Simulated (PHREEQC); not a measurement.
A solution holds 2.1 mmol/kgw NaH2PO4, 100 mmol/kgw Na2CO3 and 32 mmol/kgw NaCl, at 20 °C. Closed to the air; pH follows from the charge balance.

All values are PHREEQC results (ion-association model, phreeqc.dat), not measurements.

Each row changes one thing in this solution. This is a speciation only: nothing precipitates in the calculation.

```csv
case,pH,ionic strength (mol/kgw),Na+ (mol/kgw)
as made,11.13,0.247,0.191
temperature from 20 to 45 °C,10.60,0.197,0.167
Na2CO3 left out,4.91,0.0341,0.0341
NaH2PO4 left out,11.37,0.243,(withheld)
diluted 10-fold with water,11.02,0.0299,0.0221
NaCl left out,11.15,0.221,(withheld)
```

Question: Fill in the missing entries.

Answer: 
- NaH2PO4 left out, Na+ (mol/kgw): 0.189
- NaCl left out, Na+ (mol/kgw): 0.162

At this temperature some constants are extrapolated from 25 °C, and those without enthalpy data are left unchanged.
